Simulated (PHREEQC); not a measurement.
PHREEQC input (ion-association model, phreeqc.dat):

```
SOLUTION 1
  temp 25
  units mmol/kgw
  pH 7 charge
  S(6) 17
  Cl 4.1349
  Fe(3) 0.0783
  K 3.9
END
```

Output:

```
Initial solution 1.

-----------------------------Solution composition------------------------------

	Elements           Molality       Moles

	Cl                4.135e-03   4.135e-03
	Fe(3)             7.830e-05   7.830e-05
	K                 3.900e-03   3.900e-03
	S(6)              1.700e-02   1.700e-02

----------------------------Description of solution----------------------------

                                       pH  =   1.670      Charge balance
                                       pe  =   4.000
    Specific Conductance (µS/cm,  25°C)  = 9516
                        Density (g/cm³)  =   0.99841
                               Volume (L)  =   1.00357
                        Activity of water  =   0.999
                 Ionic strength (mol/kgw)  =   3.604e-02
                       Mass of water (kg)  =   1.000e+00
                 Total alkalinity (eq/kg)  =  -3.416e-02
                       Temperature (°C)  =  25.00
                  Electrical balance (eq)  =   7.581e-16
 Percent error, 100*(Cat-|An|)/(Cat+|An|)  =   0.00
                               Iterations  =  13
                                  Total H  = 1.110464e+02
                                  Total O  = 5.557422e+01

----------------------------Distribution of species----------------------------

                                               Log       Log       Log    mole V
   Species          Molality    Activity  Molality  Activity     Gamma  cm³/mol

   H+              2.465e-02   2.137e-02    -1.608    -1.670    -0.062      0.00
   OH-             5.683e-13   4.732e-13   -12.245   -12.325    -0.079     -3.92
   H2O             5.551e+01   9.992e-01     1.744    -0.000     0.000     18.07
Cl            4.135e-03
   Cl-             4.135e-03   3.452e-03    -2.384    -2.462    -0.078     18.22
   FeCl+2          2.584e-07   1.309e-07    -6.588    -6.883    -0.295     (0)
   FeCl2+          2.393e-09   2.019e-09    -8.621    -8.695    -0.074     (0)
   FeCl3           6.913e-13   6.970e-13   -12.160   -12.157     0.004     (0)
Fe(3)         7.830e-05
   FeSO4+          6.164e-05   5.201e-05    -4.210    -4.284    -0.074     (0)
   FeHSO4+2        5.985e-06   2.976e-06    -5.223    -5.526    -0.303     (0)
   Fe(SO4)2-       5.117e-06   4.297e-06    -5.291    -5.367    -0.076     (0)
   Fe+3            4.540e-06   1.256e-06    -5.343    -5.901    -0.558     (0)
   FeOH+2          7.482e-07   3.791e-07    -6.126    -6.421    -0.295     (0)
   FeCl+2          2.584e-07   1.309e-07    -6.588    -6.883    -0.295     (0)
   Fe(OH)2+        6.935e-09   5.869e-09    -8.159    -8.231    -0.072     (0)
   FeCl2+          2.393e-09   2.019e-09    -8.621    -8.695    -0.074     (0)
   Fe2(OH)2+4      6.329e-11   3.868e-12   -10.199   -11.412    -1.214     (0)
   FeCl3           6.913e-13   6.970e-13   -12.160   -12.157     0.004     (0)
   Fe(OH)3         3.506e-14   3.535e-14   -13.455   -13.452     0.004     (0)
   Fe3(OH)4+5      3.738e-16   4.744e-18   -15.427   -17.324    -1.897     (0)
   Fe(OH)4-        1.781e-21   1.508e-21   -20.749   -20.822    -0.072     (0)
H(0)          6.413e-15
   H2              3.206e-15   3.233e-15   -14.494   -14.490     0.004     28.61
K             3.900e-03
   K+              3.801e-03   3.169e-03    -2.420    -2.499    -0.079      9.14
   KSO4-           9.936e-05   8.410e-05    -4.003    -4.075    -0.072     34.25
O(0)          0.000e+00
   O2              0.000e+00   0.000e+00   -63.404   -63.400     0.004     30.40
S(6)          1.700e-02
   HSO4-           9.345e-03   7.847e-03    -2.029    -2.105    -0.076     40.42
   SO4-2           7.478e-03   3.777e-03    -2.126    -2.423    -0.297     15.11
   KSO4-           9.936e-05   8.410e-05    -4.003    -4.075    -0.072     34.25
   FeSO4+          6.164e-05   5.201e-05    -4.210    -4.284    -0.074     (0)
   FeHSO4+2        5.985e-06   2.976e-06    -5.223    -5.526    -0.303     (0)
   Fe(SO4)2-       5.117e-06   4.297e-06    -5.291    -5.367    -0.076     (0)

------------------------------Saturation indices-------------------------------

  Phase               SI** log IAP   log K(298 K,   1 atm)

  Fe(OH)3(a)       -5.78     -0.89    4.89  Fe(OH)3
  Goethite          0.11     -0.89   -1.00  FeOOH
  H2(g)           -11.39    -14.49   -3.10  H2
  H2O(g)           -1.50     -0.00    1.50  H2O
  Hematite          2.23     -1.78   -4.01  Fe2O3
  Jarosite-K       -5.82    -15.03   -9.21  KFe3(SO4)2(OH)6
  O2(g)           -60.51    -63.40   -2.89  O2
  Sylvite          -5.86     -4.96    0.90  KCl

**For a gas, SI = log10(fugacity). Fugacity = pressure * phi / 1 atm.
  For ideal gases, phi = 1.
```

No solid was allowed to form. The solution is supersaturated, for example in Hematite (slow to form), Goethite (slow to form), so a real one may precipitate; this is no full list. Rows of some solids may be left out of the saturation table. The pe isn't typed and stays at its default of 4, so the indices of metals, sulfur and redox gases mean little.
